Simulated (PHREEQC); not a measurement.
# Brackish or sea water: speciation

Synthetic water in mmol/kgw, 15 °C, pH 8.59:

```
constituent           mmol/kgw
--------------------  --------
Na                         195
K                         18.7
Ca                        3.44
Mg                        15.3
Cl                         231
S(6)                      6.55
Alkalinity (meq/kgw)     0.426
Ba                        0.02
Si                      0.0288
```

Valence states are taken as typed.

The numbers come from PHREEQC with the Pitzer model, pitzer.dat.

This is a speciation only: nothing precipitates in the calculation.

**Question.** What activity of water, density does the model give?

**Answer.** activity of water 0.992; density 1.010 g/cm³.

**Question.** In which forms is Si present?

**Answer.** H4SiO4 94 %, H3SiO4- 6.3 % of the Si.

Saturation is exceeded, for instance for Barite; the values hold only as long as no solid forms. Complexes and solids missing from the database can't appear.
